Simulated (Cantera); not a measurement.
Standard-state values (1 bar) from the NASA 1993 polynomials, evaluated with Cantera. Values are per mole of reaction as written; species without (g) are pure solids or liquids, kept so even where they would boil at 1 bar. VO: taken at fixed stoichiometry.

Problem. Between 673 and 1373 K, where is each reaction favourable under standard conditions?
- 4 VO₂(g) + N₂(g) → 2 NO₂(g) + 4 VO

Solution. 
- 4 VO₂(g) + N₂(g) → 2 NO₂(g) + 4 VO: ΔG° is -324 kJ at 673 K and 49 kJ at 1373 K; it changes sign between 1273 and 1373 K. ΔH° is -639 kJ and ΔS° -501 J/K at 1373 K.
